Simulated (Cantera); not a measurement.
Predominance diagram of Fe at 1750 K against the partial pressures of O2 and S2 (log10, bar). Source: NASA polynomial tables (part measured, part estimated), evaluated in Cantera. Candidates: Fe(δ), FeO(l), FeS(l), Fe2O3(s), Fe3O4(s). Only these pure phases compete in this equilibrium. FeO, FeS: taken at fixed stoichiometry.

### Question
Which phase is stable at these pairs, and which metal-bearing vapour leads over it? (-15.2, -1.1); (-13.4, -11); (-9.8, -11); (-12.5, -9.9); (-12.5, -3.3); (-5.4, -9.9); (-11.6, -5.5)

### Answer
```csv
log p(O2),log p(S2),phase,chief vapour,log p (bar)
-15.2,-1.1,FeS(l),Fe,-6.1
-13.4,-11,Fe(δ),Fe,-4.9
-9.8,-11,Fe(δ),Fe,-4.9
-12.5,-9.9,Fe(δ),Fe,-4.9
-12.5,-3.3,FeS(l),Fe,-5.0
-5.4,-9.9,FeO(l),Fe,-7.0
-11.6,-5.5,Fe(δ),Fe,-4.9
```
